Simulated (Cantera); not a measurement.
Cantera run, input and output.

```python
import numpy as np
import cantera as ct

gas = ct.Solution("gri30.yaml")


def delay(T, t_max=10):
    gas.TPX = T, 100000, {'C2H4': 1, 'O2': 6.98, 'N2': 26.2}
    reactor = ct.IdealGasReactor(gas, clone=False)
    net = ct.ReactorNet([reactor])
    net.rtol, net.atol = 1e-8, 1e-16
    while net.time < t_max:
        t_old, T_old = net.time, reactor.T
        net.step()
        if reactor.T > T + 400:  # ignition: a rise of 400 K
            return t_old + (T + 400 - T_old) / (reactor.T - T_old) * (net.time - t_old)
    return np.nan


taus = []
for T in [1200, 1300, 1400, 1500, 1600, 1700, 1800]:
    taus.append(delay(T))
    print(f"T0 = {T:6g} K   tau = {taus[-1]:.4e} s")
```

Output:

```
T0 =   1200 K   tau = 3.3340e-04 s
T0 =   1300 K   tau = 1.2203e-04 s
T0 =   1400 K   tau = 6.6642e-05 s
T0 =   1500 K   tau = 4.2372e-05 s
T0 =   1600 K   tau = 2.9245e-05 s
T0 =   1700 K   tau = 2.1265e-05 s
T0 =   1800 K   tau = 1.6025e-05 s
```

Computed with Cantera and GRI-Mech 3.0 (53 species, 325 reactions). GRI-Mech 3.0 was tuned for natural gas; its chemistry of ethylene as a main component is partial and can be far from experiment.
